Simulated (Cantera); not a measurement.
**Stirred combustor or abatement burner**

A perfectly stirred reactor is fed with 8.70 % C2H6, 23.4 % O2, 67.9 % N2, equivalence ratio 1.3, at 0.790 atm; it is adiabatic with a 575 K inlet, and is followed from long to short residence time, starting on the burning branch (τ in s: 0.44, 0.13, 0.04, 0.012, 0.0035, 0.0011, 0.00032, 9.4e-05, 2.8e-05).

Cantera simulation using GRI-Mech 3.0 (53 species, 325 reactions); the numbers are that mechanism's predictions, not measurements.

```tsv
τ (s)	T (K)	x C2H6	x O2	x CH2CO	x CO	x N2O	x H2O	x H
0.44	2483	2.71e-8	0.000867	8.50e-9	0.0884	5.41e-8	0.187	0.00544
0.13	2479	9.12e-8	0.000952	2.81e-8	0.0884	5.47e-8	0.186	0.00570
0.040	2467	2.92e-7	0.00118	8.65e-8	0.0886	5.58e-8	0.185	0.00638
0.012	2442	9.40e-7	0.00174	2.62e-7	0.0888	5.61e-8	0.183	0.00790
0.0035	2399	3.07e-6	0.00282	8.10e-7	0.0894	5.38e-8	0.180	0.0105
0.0011	2350	9.33e-6	0.00430	2.41e-6	0.0901	5.11e-8	0.176	0.0133
0.00032	2297	3.21e-5	0.00669	8.17e-6	0.0918	5.27e-8	0.172	0.0155
9.4e-5	2232	0.000128	0.0126	3.29e-5	0.0966	5.90e-8	0.169	0.0150
2.8e-5	575	0.0870	0.234	<1e-12	<1e-12	<1e-12	<1e-12	<1e-12
```
x: mole fraction; the columns are a selection and need not sum to one.
